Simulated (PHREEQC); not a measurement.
Solution (35 °C and 300 atm): 0.012 mol NH4HCO3, 3.4e-05 mol NH4HSO4 and 0.0002 mol H4SiO4 per kg of water. Closed to the air; pH follows from the charge balance.

The numbers come from PHREEQC with the ion-association model, phreeqc.dat.

Q: Give the saturation index SI = log(IAP/K) of Chalcedony (SiO2), Quartz (SiO2), before anything precipitates. Which could form?

A: Chalcedony -0.30; Quartz +0.10. Supersaturated: Quartz. (pH 7.53.)

Under pressure, the constants of complexes without a molar volume in the database are unreliable. Carbamate, which ammonia and carbonate form, is missing from the database.
